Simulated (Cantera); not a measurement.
Sublimation and decomposition of ceramics: Si3N4 + C + H2

Feed: 1 mol Si3N4, 0.0048 mol C, a varied amount of H2, at 750 Torr.

Cantera equilibrium calculation (NASA polynomials, part measured and part estimated; ideal gas, pure solids and liquids). Candidate condensed phases: C, C6H6, C7H8, C8H18, Si, SiC, Si3N4; 105 gas species. Mutual solubility and eutectic melting of coexisting phases are not modelled. Rates play no part.

Stable condensed phases:

```
T in K \ n(H2) in mol
         0.11  0.2 0.29 0.38 0.47 0.56 0.64 0.73
   2798     A    A    A    A    A    A    A    A
   2723     A    A    A    A    A    A    A    A
   2648     A    A    A    A    A    A    A    A
   2573     A    A    A    A    A    A    A    A
   2498     A    A    A    A    A    A    A    A
   2423     A    A    A    A    A    A    A    A
   2348     B    A    A    A    A    A    A    A
   2273     B    B    B    A    A    A    A    A
   2198     B    B    B    B    B    B    B    B
```

A: Si; B: Si + SiC.
